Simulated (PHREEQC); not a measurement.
PHREEQC input (ion-association model, phreeqc.dat):

```
SOLUTION 1
  temp 20
  units mol/kgw
  pH 7 charge
  S(6) 0.0835
  Zn 0.0085
  Cl 0.121
  Na 0.121
  Mn(2) 0.075
END
```

Output (species under 1e-08 mol/kgw left out):

```
Initial solution 1.

-----------------------------Solution composition------------------------------

	Elements           Molality       Moles

	Cl                1.210e-01   1.210e-01
	Mn(2)             7.500e-02   7.500e-02
	Na                1.210e-01   1.210e-01
	S(6)              8.350e-02   8.350e-02
	Zn                8.500e-03   8.500e-03

----------------------------Description of solution----------------------------

                                       pH  =   5.908      Charge balance
                                       pe  =   4.000
    Specific Conductance (µS/cm,  20°C)  = 16304
                        Density (g/cm³)  =   1.01530
                               Volume (L)  =   1.00440
                        Activity of water  =   0.994
                 Ionic strength (mol/kgw)  =   3.195e-01
                       Mass of water (kg)  =   1.000e+00
                 Total alkalinity (eq/kg)  =   5.126e-18
                       Temperature (°C)  =  20.00
                  Electrical balance (eq)  =   5.382e-17
 Percent error, 100*(Cat-|An|)/(Cat+|An|)  =   0.00
                               Iterations  =   8
                                  Total H  = 1.110124e+02
                                  Total O  = 5.584022e+01

----------------------------Distribution of species----------------------------

                                               Log       Log       Log    mole V
   Species          Molality    Activity  Molality  Activity     Gamma  cm³/mol

   H+              1.581e-06   1.235e-06    -5.801    -5.908    -0.107      0.00
   H2O             5.551e+01   9.938e-01     1.744    -0.003     0.000     18.05
Cl            1.210e-01
   Cl-             1.145e-01   7.825e-02    -0.941    -1.107    -0.166     18.38
   MnCl+           5.867e-03   4.169e-03    -2.232    -2.380    -0.148     -4.20
   ZnCl+           2.735e-04   1.874e-04    -3.563    -3.727    -0.164    -19.97
   MnCl2           1.323e-04   1.424e-04    -3.878    -3.847     0.032     92.48
   ZnCl2           1.398e-05   1.504e-05    -4.855    -4.823     0.032    112.53
   MnCl3-          4.319e-06   3.069e-06    -5.365    -5.513    -0.148     44.76
   ZnOHCl          2.156e-06   2.320e-06    -5.666    -5.634     0.032     (0)
   ZnCl3-          1.870e-06   1.281e-06    -5.728    -5.892    -0.164     14.47
   ZnCl4-2         1.893e-07   4.825e-08    -6.723    -7.317    -0.594    147.31
Mn(2)         7.500e-02
   Mn+2            4.551e-02   1.308e-02    -1.342    -1.883    -0.542    -17.21
   MnSO4           2.348e-02   2.528e-02    -1.629    -1.597     0.032     24.92
   MnCl+           5.867e-03   4.169e-03    -2.232    -2.380    -0.148     -4.20
   MnCl2           1.323e-04   1.424e-04    -3.878    -3.847     0.032     92.48
   MnCl3-          4.319e-06   3.069e-06    -5.365    -5.513    -0.148     44.76
   MnOH+           2.514e-07   1.786e-07    -6.600    -6.748    -0.148     (0)
Na            1.210e-01
   Na+             1.143e-01   8.342e-02    -0.942    -1.079    -0.137     -1.05
   NaSO4-          6.738e-03   4.848e-03    -2.171    -2.314    -0.143     18.74
S(6)          8.350e-02
   SO4-2           4.839e-02   1.198e-02    -1.315    -1.922    -0.606     15.72
   MnSO4           2.348e-02   2.528e-02    -1.629    -1.597     0.032     24.92
   NaSO4-          6.738e-03   4.848e-03    -2.171    -2.314    -0.143     18.74
   ZnSO4           2.792e-03   3.006e-03    -2.554    -2.522     0.032     22.58
   Zn(SO4)2-2      1.047e-03   3.043e-04    -2.980    -3.517    -0.537    -12.99
   HSO4-           1.761e-06   1.293e-06    -5.754    -5.889    -0.134     40.37
Zn            8.500e-03
   Zn+2            4.368e-03   1.113e-03    -2.360    -2.953    -0.594    -24.05
   ZnSO4           2.792e-03   3.006e-03    -2.554    -2.522     0.032     22.58
   Zn(SO4)2-2      1.047e-03   3.043e-04    -2.980    -3.517    -0.537    -12.99
   ZnCl+           2.735e-04   1.874e-04    -3.563    -3.727    -0.164    -19.97
   ZnCl2           1.398e-05   1.504e-05    -4.855    -4.823     0.032    112.53
   ZnOHCl          2.156e-06   2.320e-06    -5.666    -5.634     0.032     (0)
   ZnCl3-          1.870e-06   1.281e-06    -5.728    -5.892    -0.164     14.47
   ZnOH+           9.094e-07   6.677e-07    -6.041    -6.175    -0.134     (0)
   ZnCl4-2         1.893e-07   4.825e-08    -6.723    -7.317    -0.594    147.31

------------------------------Saturation indices-------------------------------

  Phase               SI** log IAP   log K(293 K,   1 atm)

  H2(g)           -19.86    -22.94   -3.09  H2
  H2O(g)           -1.64     -0.00    1.63  H2O
  Halite           -3.75     -2.19    1.57  NaCl
  Hausmannite     -12.68     49.60   62.29  Mn3O4
  Manganite        -5.50     19.84   25.34  MnOOH
  O2(g)           -45.28    -48.14   -2.85  O2
  Pyrochroite      -5.27      9.93   15.20  Mn(OH)2
  Pyrolusite      -12.45     29.74   42.19  MnO2:H2O
  Zn(OH)2(e)       -2.64      8.86   11.50  Zn(OH)2

**For a gas, SI = log10(fugacity). Fugacity = pressure * phi / 1 atm.
  For ideal gases, phi = 1.
```

This is a speciation only: nothing precipitates in the calculation. Species that the database lacks are ignored. Rows of some solids may be left out of the saturation table. The pe isn't typed and stays at its default of 4, so the indices of metals, sulfur and redox gases mean little.
